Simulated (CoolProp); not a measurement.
A single-stage vapour-compression cycle with the fluid: evaporating at 300.15 K (dew point), condensing at 367.15 K (bubble point), superheat 0 K, subcooling 5 K, compressor efficiency 0.6, no pressure losses. The same conditions are run with several fluids, on thermodynamics alone (safety and materials aside).

Model: reference Helmholtz-energy equation of state of each fluid (R365MFC: Lemmon 2016; R1234ze(E): Thol 2016; R1233zd(E): Akasaka 2022; 1-butene: Lemmon 2005; R236FA: Pan 2012; trans-2-butene: Lemmon 2005), in CoolProp.

| fluid | cooling COP | pressure ratio | discharge temperature (K) | refrigerating effect (kJ/kg) | volumetric capacity (kJ/m³) |
|---|---|---|---|---|---|
| R365MFC | 1.85 | 8.24 | 367.1 | 104 | 393 |
| R1234ze(E) | ___ | 5.07 | 379.5 | 69.5 | 1940 |
| R1233zd(E) | 1.94 | 6.54 | 380.8 | 111 | ___ |
| 1-butene | 1.85 | ___ | 382.1 | 201 | 1570 |
| R236FA | 1.51 | 5.86 | 369.2 | ___ | 1200 |
| trans-2-butene | 1.92 | ___ | ___ | ___ | 1350 |

Task: Complete the blanks.

Result: 
- R1234ze(E), cooling COP: 1.45
- R1233zd(E), volumetric capacity (kJ/m³): 859
- 1-butene, pressure ratio: 5.04
- R236FA, refrigerating effect (kJ/kg): 61.2
- trans-2-butene, pressure ratio: 5.36
- trans-2-butene, discharge temperature (K): 382.8
- trans-2-butene, refrigerating effect (kJ/kg): 222

The compression ends wet for: R365MFC.
